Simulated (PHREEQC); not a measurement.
PHREEQC input (ion-association model, wateq4f.dat):

```
SOLUTION 1
  temp 25
  units mmol/kgw
  pH 7 charge
  K 0.94
  N(5) 0.48
  C(4) 0.091
END
```

Output (species under 1e-10 mol/kgw left out):

```
Initial solution 1.

-----------------------------Solution composition------------------------------

	Elements           Molality       Moles

	C(4)              9.100e-05   9.100e-05
	K                 9.400e-04   9.400e-04
	N(5)              4.800e-04   4.800e-04

----------------------------Description of solution----------------------------

                                       pH  =  10.480      Charge balance
                                       pe  =   4.000
                        Activity of water  =   1.000
                 Ionic strength (mol/kgw)  =   9.956e-04
                       Mass of water (kg)  =   1.000e+00
                 Total alkalinity (eq/kg)  =   4.600e-04
                       Total CO2 (mol/kg)  =   9.100e-05
                       Temperature (°C)  =  25.00
                  Electrical balance (eq)  =  -3.312e-17
 Percent error, 100*(Cat-|An|)/(Cat+|An|)  =  -0.00
                               Iterations  =   8
                                  Total H  = 1.110128e+02
                                  Total O  = 5.550824e+01

----------------------------Distribution of species----------------------------

                                               Log       Log       Log    mole V
   Species          Molality    Activity  Molality  Activity     Gamma  cm³/mol

   OH-             3.134e-04   3.024e-04    -3.504    -3.519    -0.016     (0)
   H2O             5.551e+01   1.000e+00     1.744    -0.000     0.000     18.07
C(4)          9.100e-05
   CO3-2           5.564e-05   4.835e-05    -4.255    -4.316    -0.061     (0)
   HCO3-           3.536e-05   3.414e-05    -4.452    -4.467    -0.015     (0)
   CO2             2.541e-09   2.541e-09    -8.595    -8.595     0.000     (0)
K             9.400e-04
   K+              9.400e-04   9.070e-04    -3.027    -3.042    -0.016     (0)
N(5)          4.800e-04
   NO3-            4.800e-04   4.631e-04    -3.319    -3.334    -0.016     (0)

------------------------------Saturation indices-------------------------------

  Phase               SI** log IAP   log K(298 K,   1 atm)

  CO2(g)           -7.13     -8.59   -1.47  CO2
  H2(g)           -28.96    -32.11   -3.15  H2
  H2O(g)           -1.51     -0.00    1.51  H2O
  O2(g)           -25.27    -28.16   -2.89  O2

**For a gas, SI = log10(fugacity). Fugacity = pressure * phi / 1 atm.
  For ideal gases, phi = 1.
```

Precipitation was switched off in this run. Rows of some solids may be left out of the saturation table. The pe isn't typed and stays at its default of 4, so the indices of metals, sulfur and redox gases mean little.
